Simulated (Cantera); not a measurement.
A perfectly stirred reactor is fed with C₂H₄ : O₂ : N₂ : CO₂ = 1 : 7.14 : 26.9 : 0.39 (molar parts), equivalence ratio 0.42, at 4500 Torr; it is adiabatic with a 575 K inlet, and is followed from long to short residence time, starting on the burning branch (τ in s: 0.044, 0.022, 0.011, 0.0055, 0.0028, 0.0014, 0.00069, 0.00035, 0.00017, 8.7e-05, 4.3e-05, 2.2e-05, 1.1e-05).

Model: GRI-Mech 3.0 (53 species, 325 reactions), integrated in Cantera. GRI-Mech 3.0 was tuned for natural gas; its chemistry of ethylene as a main component is partial and can be far from experiment.

Q: Predict: blow-out, bracketed by the residence times tried; x(C₂H₄) at τ = 44.0 ms; x(O₂) at τ = 44.0 ms; x(CH₂CO) at τ = 44.0 ms; x(H₂O₂) at τ = 44.0 ms; x(C₂H₄) at τ = 0.690 ms; x(O₂) at τ = 0.690 ms; x(CH₂CO) at τ = 0.690 ms; x(H₂O₂) at τ = 0.690 ms; x(C₂H) at τ = 0.690 ms.

A: 
| Quantity | Result |
|---|---|
| blow-out, bracketed by the residence times tried | burning at 0.350 ms, out at 0.170 ms |
| x(C₂H₄) at τ = 44.0 ms | 9.28e-6 |
| x(O₂) at τ = 44.0 ms | 0.117 |
| x(CH₂CO) at τ = 44.0 ms | 5.90e-6 |
| x(H₂O₂) at τ = 44.0 ms | 1.15e-7 |
| x(C₂H₄) at τ = 0.690 ms | 0.000131 |
| x(O₂) at τ = 0.690 ms | 0.120 |
| x(CH₂CO) at τ = 0.690 ms | 9.46e-5 |
| x(H₂O₂) at τ = 0.690 ms | 8.34e-7 |
| x(C₂H) at τ = 0.690 ms | 2.57e-9 |
